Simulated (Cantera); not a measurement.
Input (Python, Cantera) and output of one run.

```python
import numpy as np
import cantera as ct

gas_names = """
    C CN CO CO2 C2 CCN CNC C2N2 C2O C3 C3O2 C4 C4N2 C5 N NCO NO NO2 NO3 N2 N2O O O2 O3
""".split()
cond_names = """
    C(gr)
""".split()


def load(file, names, dense=False):
    # The tables refer to 1 bar. Condensed volumes are neglected.
    table = {s.name: s for s in ct.Species.list_from_file(file)}
    out = []
    for n in names:
        d = dict(table[n].input_data)
        d["thermo"] = dict(d["thermo"], **{"reference-pressure": 1e5})
        if dense:
            d["equation-of-state"] = {"model": "constant-volume", "density": "1e6 g/cm^3"}
        out.append(ct.Species.from_dict(d))
    return out


gas = ct.Solution(thermo="ideal-gas", species=load("nasa_gas.yaml", gas_names))
cond = {s.name: ct.Solution(thermo="fixed-stoichiometry", species=[s], name=s.name)
        for s in load("nasa_condensed.yaml", cond_names, dense=True)}
atoms = {
    'C': {'C': 1},
    'CO2': {'C': 1, 'O': 2},
    'N2': {'N': 2},
}
top_T = {'C(gr)': 4500}  # K; cautious upper limits of use, not melting points


def equilibrate(T, P, feed):
    n = {}
    for name, mol in feed.items():
        for a, k in atoms[name].items():
            n[a] = n.get(a, 0.0) + k * mol
    gas.TPX = T, P, n
    mass = sum(n.values()) * gas.mean_molecular_weight
    gas.equilibrate("TP")
    valid = [c for c in cond.values() if c.min_temp <= T <= top_T.get(c.name, c.max_temp)]
    mix = ct.Mixture([(gas, mass / gas.mean_molecular_weight)] + [(c, 0.0) for c in valid])
    mix.T, mix.P = T, P
    mix.equilibrate("TP", solver="vcs", rtol=1e-11, max_steps=5000)
    return mix


results = []
feed = {'C': 1, 'CO2': 1.3, 'N2': 1.2}  # mol
T = 1398  # K
P = 13332.2  # Pa
mix = equilibrate(T, P, feed)
results.append((T, P, feed, dict(zip(mix.species_names, mix.species_moles))))
print(gas.report(threshold=0.001))
for i in range(1, mix.n_phases):
    print(f"{mix.phase(i).name:16s} {mix.phase_moles(i):12.5e} mol")
```

Output:

```
       temperature   1398 K
          pressure   13332 Pa
           density   0.033702 kg/m^3
  mean mol. weight   29.383 kg/kmol
   phase of matter   gas

                          1 kg             1 kmol
                     ---------------   ---------------
          enthalpy       -2.0431e+06       -6.0033e+07  J
   internal energy       -2.4387e+06       -7.1657e+07  J
           entropy            9240.9        2.7152e+05  J/K
    Gibbs function       -1.4962e+07       -4.3962e+08  J
 heat capacity c_p            1246.5             36627  J/K
 heat capacity c_v            963.56             28312  J/K

                      mass frac. Y      mole frac. X     chem. pot. / RT
                     ---------------   ---------------   ---------------
                CO           0.54473           0.57143           -38.631
               CO2           0.12838          0.085714           -68.176
                N2           0.32689           0.34286           -28.884
     [  +21 minor]        4.1067e-10        4.0259e-10

C(gr)             0.00000e+00 mol
```

Cantera equilibrium calculation (NASA polynomials, part measured and part estimated; ideal gas, pure solids and liquids).
